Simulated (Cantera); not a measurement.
Input: 1 mol C₂H₂, 1.3 mol O₂, at 798.15 K and 1 atm.

Cantera equilibrium calculation (NASA polynomials, part measured and part estimated; ideal gas, pure solids and liquids). Candidate condensed phases: C, C₆H₆, C₇H₈, C₈H₁₈, H₂O; 110 gas species. Kinetics and transport are ignored.

Base state: CO₂ 0.475, H₂O 0.264, H₂ 0.159, CO 0.0669, CH₄ 0.0353 (mole fractions); condensed: C(graphite).

**Question.** What changes in the equilibrium state with this change: C₂H₂ replaced by acetone?

**Answer.** 
```csv
species,before,after
H₂O,0.264,0.325
CO₂,0.475,0.274
H₂,0.159,0.258
CH₄,0.0353,0.0932
CO,0.0669,0.0507
"C(graphite), mol",0.828,1.37
```
The feed counts by its element totals alone.
